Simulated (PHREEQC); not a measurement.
# Alkaline etch or developer: an equilibrium model

Consider water at 25 °C with 80 mmol/kgw CsOH, 0.0047 mmol/kgw H4SiO4 and 2.8 mmol/kgw K2CO3. Closed to the air; pH follows from the charge balance.

The numbers come from PHREEQC with the ion-association model, wateq4f.dat.

Question: Give the saturation index SI = log(IAP/K) of Quartz (SiO2), SiO2(a) (SiO2), Chalcedony (SiO2), before anything precipitates. Which could form?

Answer: Quartz -4.67; SiO2(a) -5.94; Chalcedony -5.10. All of them are undersaturated. (pH 12.79.)

A positive SI says that a solid can form, not how fast.
